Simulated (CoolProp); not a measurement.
A single-stage vapour-compression cycle with the fluid: evaporating at 315.15 K (dew point), condensing at 372.15 K (bubble point), superheat 2 K, subcooling 5 K, compressor efficiency 0.85, no pressure losses. The same conditions are run with several fluids, on thermodynamics alone (safety and materials aside).

Values from CoolProp's reference Helmholtz-energy equation of state of each fluid (n-hexane: Thol 2019; 1-butene: Lemmon 2005; isobutene: Lemmon 2005; R1336mzz(E): Akasaka 2023; chloromethane (R40): Thol 2014; chlorine: Thol 2021).

```csv
fluid,cooling COP,pressure ratio,discharge temperature (K),refrigerating effect (kJ/kg),volumetric capacity (kJ/m³)
n-hexane,3.66,___,372.2,___,309
1-butene,3.38,3.63,374.1,209,2430
isobutene,3.33,3.63,372.8,___,2430
R1336mzz(E),2.94,4.33,372.2,66.9,1590
chloromethane (R40),3.63,3.46,417.2,___,5350
chlorine,3.57,3.18,435.9,178,6660
```

Q: What belongs in the gaps?

A: 
- n-hexane, pressure ratio: 5.97
- n-hexane, refrigerating effect (kJ/kg): 229
- isobutene, refrigerating effect (kJ/kg): 203
- chloromethane (R40), refrigerating effect (kJ/kg): 260

The compression ends wet for: n-hexane; R1336mzz(E).
